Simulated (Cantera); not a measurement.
Cantera run, input and output.

```python
import numpy as np
import cantera as ct

gas = ct.Solution("gri30.yaml")
gas.TPX = 2125, 100000, {'CH4': 1, 'CO2': 2, 'N2': 0.031}
inlet = ct.Reservoir(gas, clone=True)

reactor = ct.IdealGasConstPressureReactor(gas, energy="off", clone=False)
exhaust = ct.Reservoir(gas, clone=True)
tau = [1.2, 0.52, 0.23, 0.099, 0.043, 0.019, 0.0082, 0.0035, 0.0015, 0.00067][0]
for a, b in ((inlet, reactor), (reactor, exhaust)):
    ct.MassFlowController(a, b, mdot=lambda t: reactor.mass / tau)
net = ct.ReactorNet([reactor])
show = ['CH4', 'CO2', 'O2', 'C2H', 'H2', 'H2O', 'CH2']

rows = []
print(f"{'tau/s':>10s}{'T/K':>9s}" + "".join(f"{s:>11s}" for s in show))
for tau in [1.2, 0.52, 0.23, 0.099, 0.043, 0.019, 0.0082, 0.0035, 0.0015, 0.00067]:
    net.initial_time = 0.0
    net.advance(30 * tau)
    before = gas.X
    net.advance(40 * tau)
    drift = np.max(np.abs(gas.X - before) / (gas.X + 1e-9))
    rows.append([gas.T, *gas[show].X, drift])
    print(f"{tau:10.3e}{gas.T:9.1f}" + "".join(f"{x:11.3e}" for x in gas[show].X))
```

It prints:

```
     tau/s      T/K        CH4        CO2         O2        C2H         H2        H2O        CH2
 1.200e+00   2125.0  1.788e-04  5.864e-02  1.309e-07  1.962e-09  2.559e-01  1.401e-01  2.007e-07
 5.200e-01   2125.0  4.133e-04  5.891e-02  1.265e-07  1.000e-08  2.554e-01  1.403e-01  4.493e-07
 2.300e-01   2125.0  8.863e-04  5.956e-02  1.245e-07  4.474e-08  2.542e-01  1.409e-01  9.503e-07
 9.900e-02   2125.0  1.809e-03  6.123e-02  1.247e-07  1.826e-07  2.512e-01  1.425e-01  1.944e-06
 4.300e-02   2125.0  3.358e-03  6.525e-02  1.272e-07  6.145e-07  2.446e-01  1.466e-01  3.672e-06
 1.900e-02   2125.0  5.658e-03  7.398e-02  1.325e-07  1.670e-06  2.319e-01  1.551e-01  6.360e-06
 8.200e-03   2125.0  9.032e-03  9.184e-02  1.405e-07  3.822e-06  2.105e-01  1.697e-01  1.042e-05
 3.500e-03   2125.0  1.406e-02  1.243e-01  1.466e-07  7.201e-06  1.832e-01  1.868e-01  1.594e-05
 1.500e-03   2125.0  2.245e-02  1.772e-01  1.369e-07  1.099e-05  1.593e-01  1.955e-01  2.220e-05
 6.700e-04   2125.0  3.730e-02  2.508e-01  1.034e-07  1.331e-05  1.497e-01  1.823e-01  2.713e-05
```

Computed with Cantera and GRI-Mech 3.0 (53 species, 325 reactions).
